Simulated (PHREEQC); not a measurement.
PHREEQC input (ion-association model, wateq4f.dat):

```
SOLUTION 1
  temp 25
  units mmol/kgw
  pH 7 charge
  S(6) 4.94
  Na 0.28
END
```

Output (species under 1e-08 mol/kgw left out):

```
Initial solution 1.

-----------------------------Solution composition------------------------------

	Elements           Molality       Moles

	Na                2.800e-04   2.800e-04
	S(6)              4.940e-03   4.940e-03

----------------------------Description of solution----------------------------

                                       pH  =   2.142      Charge balance
                                       pe  =   4.000
                        Activity of water  =   1.000
                 Ionic strength (mol/kgw)  =   1.148e-02
                       Mass of water (kg)  =   1.000e+00
                 Total alkalinity (eq/kg)  =  -9.600e-03
                       Temperature (°C)  =  25.00
                  Electrical balance (eq)  =   8.509e-16
 Percent error, 100*(Cat-|An|)/(Cat+|An|)  =   0.00
                               Iterations  =  10
                                  Total H  = 1.110220e+02
                                  Total O  = 5.552598e+01

----------------------------Distribution of species----------------------------

                                               Log       Log       Log    mole V
   Species          Molality    Activity  Molality  Activity     Gamma  cm³/mol

   H+              7.935e-03   7.212e-03    -2.100    -2.142    -0.042      0.00
   H2O             5.551e+01   9.998e-01     1.744    -0.000     0.000     18.07
Na            2.800e-04
   Na+             2.770e-04   2.486e-04    -3.557    -3.604    -0.047     (0)
   NaSO4-          2.950e-06   2.654e-06    -5.530    -5.576    -0.046     (0)
S(6)          4.940e-03
   SO4-2           3.272e-03   2.130e-03    -2.485    -2.672    -0.186     (0)
   HSO4-           1.665e-03   1.494e-03    -2.779    -2.826    -0.047     (0)
   NaSO4-          2.950e-06   2.654e-06    -5.530    -5.576    -0.046     (0)

------------------------------Saturation indices-------------------------------

  Phase               SI** log IAP   log K(298 K,   1 atm)

  H2(g)           -12.28    -15.43   -3.15  H2
  H2O(g)           -1.51     -0.00    1.51  H2O
  Mirabilite       -8.77     -9.88   -1.11  Na2SO4:10H2O
  O2(g)           -58.62    -61.51   -2.89  O2
  Thenardite       -9.70     -9.88   -0.18  Na2SO4

**For a gas, SI = log10(fugacity). Fugacity = pressure * phi / 1 atm.
  For ideal gases, phi = 1.
```

Precipitation was switched off in this run. Rows of some solids may be left out of the saturation table. The pe isn't typed and stays at its default of 4, so the indices of metals, sulfur and redox gases mean little.
